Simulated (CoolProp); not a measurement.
A single-stage vapour-compression cycle with the fluid: evaporating at 309.15 K (dew point), condensing at 362.15 K (bubble point), superheat 0 K, subcooling 2 K, compressor efficiency 0.6, no pressure losses. The same conditions are run with several fluids, on thermodynamics alone (safety and materials aside).

Model: reference Helmholtz-energy equation of state of each fluid (R1234ze(Z): Akasaka 2019; n-heptane: Span 2003; R1336mzz(E): Akasaka 2023; ethanol: Schroeder 2014; isohexane: Lemmon 2006; dimethyl ether: Wu 2011), in CoolProp.

```json
[
 {"fluid": "R1234ze(Z)", "cooling COP": "2.64", "pressure ratio": "4.14", "discharge temperature (K)": "376.2", "refrigerating effect (kJ/kg)": "(withheld)", "volumetric capacity (kJ/m³)": "1600"},
 {"fluid": "n-heptane", "cooling COP": "2.76", "pressure ratio": "7.41", "discharge temperature (K)": "362.1", "refrigerating effect (kJ/kg)": "236", "volumetric capacity (kJ/m³)": "(withheld)"},
 {"fluid": "R1336mzz(E)", "cooling COP": "2.25", "pressure ratio": "(withheld)", "discharge temperature (K)": "362.3", "refrigerating effect (kJ/kg)": "70.9", "volumetric capacity (kJ/m³)": "1410"},
 {"fluid": "ethanol", "cooling COP": "(withheld)", "pressure ratio": "10.5", "discharge temperature (K)": "456.4", "refrigerating effect (kJ/kg)": "767", "volumetric capacity (kJ/m³)": "(withheld)"},
 {"fluid": "isohexane", "cooling COP": "2.68", "pressure ratio": "5.34", "discharge temperature (K)": "362.2", "refrigerating effect (kJ/kg)": "(withheld)", "volumetric capacity (kJ/m³)": "326"},
 {"fluid": "dimethyl ether", "cooling COP": "(withheld)", "pressure ratio": "3.33", "discharge temperature (K)": "387.7", "refrigerating effect (kJ/kg)": "244", "volumetric capacity (kJ/m³)": "4100"}
]
```

Q: Fill in the missing entries.

A: 
- R1234ze(Z), refrigerating effect (kJ/kg): 128
- n-heptane, volumetric capacity (kJ/m³): 95.8
- R1336mzz(E), pressure ratio: 4.19
- ethanol, cooling COP: 3.10
- ethanol, volumetric capacity (kJ/m³): 201
- isohexane, refrigerating effect (kJ/kg): 216
- dimethyl ether, cooling COP: 2.53

The compression ends wet for: n-heptane; isohexane.
